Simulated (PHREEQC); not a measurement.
PHREEQC input (ion-association model, wateq4f.dat):

```
SOLUTION_MASTER_SPECIES
  Tma  Tma+  0  Tma  74.145  # tetramethylammonium, taken as a free cation
SOLUTION_SPECIES
  Tma+ = Tma+
    -log_k 0
    -gamma 4.0 0
SOLUTION 1
  temp 95
  units mol/kgw
  pH 7 charge
  Cl 0.2627
  Tma 0.0027
  K 0.26
  S(6) 0.0011
END
```

Output (species under 1e-08 mol/kgw left out):

```
Initial solution 1.

-----------------------------Solution composition------------------------------

	Elements           Molality       Moles

	Cl                2.627e-01   2.627e-01
	K                 2.600e-01   2.600e-01
	S(6)              1.100e-03   1.100e-03
	Tma               2.700e-03   2.700e-03

----------------------------Description of solution----------------------------

                                       pH  =   2.806      Charge balance
                                       pe  =   4.000
                        Activity of water  =   0.991
                 Ionic strength (mol/kgw)  =   2.647e-01
                       Mass of water (kg)  =   1.000e+00
                 Total alkalinity (eq/kg)  =  -2.200e-03
                       Temperature (°C)  =  95.00
                  Electrical balance (eq)  =   5.761e-13
 Percent error, 100*(Cat-|An|)/(Cat+|An|)  =   0.00
                               Iterations  =   6
                                  Total H  = 1.110146e+02
                                  Total O  = 5.551062e+01

----------------------------Distribution of species----------------------------

                                               Log       Log       Log    mole V
   Species          Molality    Activity  Molality  Activity     Gamma  cm³/mol

   H+              2.052e-03   1.563e-03    -2.688    -2.806    -0.118      0.00
   H2O             5.551e+01   9.910e-01     1.744    -0.004     0.000     18.73
Cl            2.627e-01
   Cl-             2.627e-01   1.716e-01    -0.581    -0.765    -0.185     (0)
K             2.600e-01
   K+              2.595e-01   1.696e-01    -0.586    -0.771    -0.185     (0)
   KSO4-           4.770e-04   3.327e-04    -3.321    -3.478    -0.156     (0)
S(6)          1.100e-03
   KSO4-           4.770e-04   3.327e-04    -3.321    -3.478    -0.156     (0)
   SO4-2           4.747e-04   1.039e-04    -3.324    -3.984    -0.660     (0)
   HSO4-           1.483e-04   1.002e-04    -3.829    -3.999    -0.170     (0)
Tma           2.700e-03
   Tma+            2.700e-03   1.788e-03    -2.569    -2.748    -0.179     (0)

------------------------------Saturation indices-------------------------------

  Phase               SI** log IAP   log K(368 K,   1 atm)

  H2(g)           -13.61    -17.01   -3.40  H2
  H2O(g)           -0.05     -0.00    0.04  H2O
  O2(g)           -36.96    -40.08   -3.11  O2

**For a gas, SI = log10(fugacity). Fugacity = pressure * phi / 1 atm.
  For ideal gases, phi = 1.
```

No solid was allowed to form. Complexes and solids missing from the database can't appear. (CH3)4N+ isn't in the database: it is added as a free cation with an ion size of 4 Å. Constants without temperature data keep their 25 °C values here. Rows of some solids may be left out of the saturation table. The pe isn't typed and stays at its default of 4, so the indices of metals, sulfur and redox gases mean little. Solids whose constants lack an enthalpy keep their 25 °C log K in the table.
